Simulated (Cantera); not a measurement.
Standard-state values (1 bar) from the NASA 1993 polynomials, evaluated with Cantera. Values are per mole of reaction as written; species without (g) are pure solids or liquids, kept so even where they would boil at 1 bar.

Task: Between 300 and 725 K, where is each reaction favourable under standard conditions?
- 6 FeCl₂(g) + 8 HCl(g) + N₂(g) = 6 FeCl₃ + 2 NH₄Cl

Result: 
- 6 FeCl₂(g) + 8 HCl(g) + N₂(g) = 6 FeCl₃ + 2 NH₄Cl: ΔG° is -709 kJ at 300 K and 206 kJ at 725 K; it changes sign between 600 and 625 K. ΔH° is -1051 kJ and ΔS° -1734 J/K at 725 K.
